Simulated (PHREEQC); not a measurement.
Make-up at 20 °C: 0.022 mol/kgw AlCl3. Closed to the air; pH follows from the charge balance.

All values are PHREEQC results (ion-association model, phreeqc.dat), not measurements.

**Question.** Give the saturation index SI = log(IAP/K) of Al(OH)3(a) (Al(OH)3), Gibbsite (Al(OH)3), before anything precipitates. Which could form?

**Answer.** Al(OH)3(a) -2.73; Gibbsite +0.00. All of them are undersaturated. (pH 3.62.)
